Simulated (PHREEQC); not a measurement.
Predominance of As at 40 °C: total As 0.0006 mol/kgw, P 0.0007, in an inert sodium salt; pH is set by adding NaOH or an inert acid, and the ionic strength runs from 0.014 to 0.47 mol/kgw over the map. No CO2 enters from the air. The second axis is pe, inside the stability field of water, with full redox equilibrium. Solids allowed: Arsenolite, As_native. Others were left out.  Each point names the form that holds most of the As.

Model: ion-association model, wateq4f.dat, run in PHREEQC.

Question: Which form predominates at each of these points? (1) pH 10, pe -1 (Eh -0.06 V); (2) pH 10, pe -4 (Eh -0.25 V); (3) pH 1, pe 11 (Eh 0.68 V); (4) pH 13, pe 4 (Eh 0.25 V); (5) pH 5, pe 13 (Eh 0.81 V); (6) pH 6, pe -1 (Eh -0.06 V).

Answer: (1) HAsO4-2; (2) HAsO4-2; (3) H3AsO4 (aq); (4) AsO4-3; (5) H2AsO4-; (6) H3AsO3 (aq).

Phases and species missing from the database can't appear, and slow reactions may keep a real system off this map. H3PO4, which wateq4f.dat lacks, is added to it with the constant of phreeqc.dat. Constants without temperature data keep their 25 °C values here.
